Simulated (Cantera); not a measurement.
A Cantera script and what it prints.

```python
import numpy as np
import cantera as ct

gas_names = """
    C CF CF2 CF3 CF4 C2 C2F2 C2F4 C3 C4 C5 F F2
""".split()
cond_names = """
    C(gr)
""".split()


# ... load() reads the species with a 1 bar reference pressure and builds the phases ...
atoms = {
    'c-C4F8': {'C': 4, 'F': 8},
    'F2': {'F': 2},
}
top_T = {'C(gr)': 4500}  # K; cautious upper limits of use, not melting points


# ... equilibrate(T, P, feed) seeds the gas with the atoms and calls Mixture.equilibrate('TP', solver="vcs", rtol=1e-11, max_steps=5000) ...
results = []
feed = {'c-C4F8': 1, 'F2': 0.024}  # mol
T = 850  # K
P = 1500  # Pa
mix = equilibrate(T, P, feed)
results.append((T, P, feed, dict(zip(mix.species_names, mix.species_moles))))
x = sorted(zip(gas.X, gas.species_names), reverse=True)
print(f"T = {T:g} K  P = {P:g} Pa  gas = {mix.phase_moles(0):.4g} mol")
print("   x: " + "  ".join(f"{s} {v:.3e}" for v, s in x if v > 0.001))
print("   condensed (mol): " + ("  ".join(f"{mix.phase(i).name} {mix.phase_moles(i):.4g}"
      for i in range(1, mix.n_phases) if mix.phase_moles(i) > 1e-12) or "none"))
```

Result:

```
T = 850 K  P = 1500 Pa  gas = 2.012 mol
   x: CF4 1.000e+00
   condensed (mol): C(gr) 1.988
```

These are equilibrium values from Cantera (NASA tables, ideal gas, pure condensed phases), not measurements of a reactor. The feed counts by its element totals alone. Condensed phases not in the tables: fluorocarbon polymer. Gases not in the tables: C2F6 and larger saturated fluorocarbons.
